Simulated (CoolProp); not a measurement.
The fluid at 293.15 K and 0.54 MPa is throttled through a valve to 0.335 MPa with no heat exchange. The same conditions are run with several fluids, on thermodynamics alone (safety and materials aside).

The numbers come from the reference Helmholtz-energy equation of state of each fluid (c-C4F8 (RC318): Platzer 1990; dodecamethylpentasiloxane (MD3M): Thol 2019; n-dodecane: Lemmon 2004; dodecamethylcyclohexasiloxane (D6): Colonna 2008; p-xylene: Zhou 2012) in CoolProp. The equations of Platzer and Polt are older, rougher fits.

| fluid | temperature change (K) | final density (kg/m³) |
|---|---|---|
| c-C4F8 (RC318) | … | … |
| dodecamethylpentasiloxane (MD3M) | +0.1 | … |
| n-dodecane | +0.1 | … |
| dodecamethylcyclohexasiloxane (D6) | +0.1 | … |
| p-xylene | +0.1 | … |

Q: Complete the blanks.

A: 
- c-C4F8 (RC318), temperature change (K): +0.0
- c-C4F8 (RC318), final density (kg/m³): 1520
- dodecamethylpentasiloxane (MD3M), final density (kg/m³): 875
- n-dodecane, final density (kg/m³): 750
- dodecamethylcyclohexasiloxane (D6), final density (kg/m³): 974
- p-xylene, final density (kg/m³): 861
